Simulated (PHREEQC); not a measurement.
Part of a PHREEQC output (ion-association model, wateq4f.dat) (species under 1e-09 mol/kgw left out):

```
Initial solution 1.

-----------------------------Solution composition------------------------------

	Elements           Molality       Moles

	C(4)              5.500e-02   5.500e-02
	Cl                1.400e-01   1.400e-01
	Na                1.951e-01   1.951e-01
	P                 4.700e-05   4.700e-05

----------------------------Description of solution----------------------------

                                       pH  =   7.688      Charge balance
                                       pe  =   4.000
                        Activity of water  =   0.993
                 Ionic strength (mol/kgw)  =   1.917e-01
                       Mass of water (kg)  =   1.000e+00
                 Total alkalinity (eq/kg)  =   5.505e-02
                       Total CO2 (mol/kg)  =   5.500e-02
                       Temperature (°C)  =  45.00
                  Electrical balance (eq)  =   1.321e-15
 Percent error, 100*(Cat-|An|)/(Cat+|An|)  =   0.00
                               Iterations  =   6
                                  Total H  = 1.110647e+02
                                  Total O  = 5.567000e+01

----------------------------Distribution of species----------------------------

                                               Log       Log       Log    mole V
   Species          Molality    Activity  Molality  Activity     Gamma  cm³/mol

   OH-             2.708e-06   1.901e-06    -5.567    -5.721    -0.154     (0)
   H+              2.587e-08   2.053e-08    -7.587    -7.688    -0.100      0.00
   H2O             5.551e+01   9.934e-01     1.744    -0.003     0.000     18.19
C(4)          5.500e-02
   HCO3-           4.940e-02   3.663e-02    -1.306    -1.436    -0.130     (0)
   NaHCO3          2.781e-03   2.906e-03    -2.556    -2.537     0.019     (0)
   CO2             1.410e-03   1.474e-03    -2.851    -2.831     0.019     (0)
   NaCO3-          1.036e-03   7.685e-04    -2.984    -3.114    -0.130     (0)
   CO3-2           3.759e-04   1.137e-04    -3.425    -3.944    -0.519     (0)
Cl            1.400e-01
   Cl-             1.400e-01   9.894e-02    -0.854    -1.005    -0.151     (0)
Na            1.951e-01
   Na+             1.913e-01   1.411e-01    -0.718    -0.851    -0.132     (0)
   NaHCO3          2.781e-03   2.906e-03    -2.556    -2.537     0.019     (0)
   NaCO3-          1.036e-03   7.685e-04    -2.984    -3.114    -0.130     (0)
   NaHPO4-         4.136e-06   3.067e-06    -5.383    -5.513    -0.130     (0)
P             4.700e-05
   HPO4-2          3.838e-05   1.115e-05    -4.416    -4.953    -0.537     (0)
   H2PO4-          4.476e-06   3.319e-06    -5.349    -5.479    -0.130     (0)
   NaHPO4-         4.136e-06   3.067e-06    -5.383    -5.513    -0.130     (0)
   PO4-3           5.748e-09   3.560e-10    -8.241    -9.448    -1.208     (0)

------------------------------Saturation indices-------------------------------

  Phase               SI** log IAP   log K(318 K,   1 atm)

  CO2(g)           -1.16     -2.83   -1.67  CO2
  H2(g)           -23.38    -26.61   -3.23  H2
  H2O(g)           -1.03     -0.00    1.03  H2O
  Halite           -3.48     -1.86    1.62  NaCl
  Nahcolite        -1.91     -2.29   -0.38  NaHCO3
  Natron           -5.09     -5.67   -0.59  Na2CO3:10H2O
  O2(g)           -30.12    -33.12   -3.01  O2
  Thermonatrite    -5.64     -5.65   -0.00  Na2CO3:H2O
  Trona            -6.31     -7.94   -1.62  NaHCO3:Na2CO3:2H2O

**For a gas, SI = log10(fugacity). Fugacity = pressure * phi / 1 atm.
  For ideal gases, phi = 1.
```

Problem. What share of the C does its main species hold, and what mean charge does dissolved C carry?

Solution. HCO3- holds 90 % of the C; over all its species the charge per C is -0.93.

This is a speciation only: nothing precipitates in the calculation. Species that the database lacks are ignored. H3PO4, which wateq4f.dat lacks, is added to it with the constant of phreeqc.dat. Away from 25 °C the constants follow the database's enthalpies or fits; those with neither stay at their 25 °C values. Rows of some solids may be left out of the saturation table. The pe isn't typed and stays at its default of 4, so the indices of metals, sulfur and redox gases mean little. Solids whose constants lack an enthalpy keep their 25 °C log K in the table.
